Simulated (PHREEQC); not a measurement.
PHREEQC input (ion-association model, phreeqc.dat):

```
SOLUTION 1
  temp 25
  units mol/kgw
  pH 7 charge
  S(6) 0.087
  Si 4.5e-05
  P 7.6e-05
  K 7.6e-05
END
```

Output (species under 1e-08 mol/kgw left out):

```
Initial solution 1.

-----------------------------Solution composition------------------------------

	Elements           Molality       Moles

	K                 7.600e-05   7.600e-05
	P                 7.600e-05   7.600e-05
	S(6)              8.700e-02   8.700e-02
	Si                4.500e-05   4.500e-05

----------------------------Description of solution----------------------------

                                       pH  =   1.066      Charge balance
                                       pe  =   4.000
    Specific Conductance (µS/cm,  25°C)  = 34986
                        Density (g/cm³)  =   1.00248
                               Volume (L)  =   1.00605
                        Activity of water  =   0.997
                 Ionic strength (mol/kgw)  =   1.235e-01
                       Mass of water (kg)  =   1.000e+00
                 Total alkalinity (eq/kg)  =  -1.740e-01
                       Temperature (°C)  =  25.00
                  Electrical balance (eq)  =   2.776e-17
 Percent error, 100*(Cat-|An|)/(Cat+|An|)  =   0.00
                               Iterations  =  11
                                  Total H  = 1.111868e+02
                                  Total O  = 5.585470e+01

----------------------------Distribution of species----------------------------

                                               Log       Log       Log    mole V
   Species          Molality    Activity  Molality  Activity     Gamma  cm³/mol

   H+              1.052e-01   8.591e-02    -0.978    -1.066    -0.088      0.00
   H2O             5.551e+01   9.967e-01     1.744    -0.001     0.000     18.07
K             7.600e-05
   K+              7.287e-05   5.454e-05    -4.137    -4.263    -0.126      9.27
   KSO4-           3.130e-06   2.428e-06    -5.504    -5.615    -0.110     34.41
P             7.600e-05
   H3PO4           6.879e-05   7.077e-05    -4.163    -4.150     0.012     47.41
   H2PO4-          7.215e-06   5.595e-06    -5.142    -5.252    -0.110     33.65
S(6)          8.700e-02
   HSO4-           6.875e-02   5.291e-02    -1.163    -1.276    -0.114     40.57
   SO4-2           1.825e-02   6.335e-03    -1.739    -2.198    -0.460     15.72
   KSO4-           3.130e-06   2.428e-06    -5.504    -5.615    -0.110     34.41
Si            4.500e-05
   H4SiO4          4.500e-05   4.630e-05    -4.347    -4.334     0.012     52.08

------------------------------Saturation indices-------------------------------

  Phase               SI** log IAP   log K(298 K,   1 atm)

  Chalcedony       -0.78     -4.33   -3.55  SiO2
  H2(g)           -10.18    -13.28   -3.10  H2
  H2O(g)           -1.50     -0.00    1.50  H2O
  O2(g)           -62.93    -65.82   -2.89  O2
  Quartz           -0.35     -4.33   -3.98  SiO2
  SiO2(a)          -1.62     -4.33   -2.71  SiO2

**For a gas, SI = log10(fugacity). Fugacity = pressure * phi / 1 atm.
  For ideal gases, phi = 1.
```

No solid was allowed to form. Rows of some solids may be left out of the saturation table. The pe isn't typed and stays at its default of 4, so the indices of metals, sulfur and redox gases mean little.
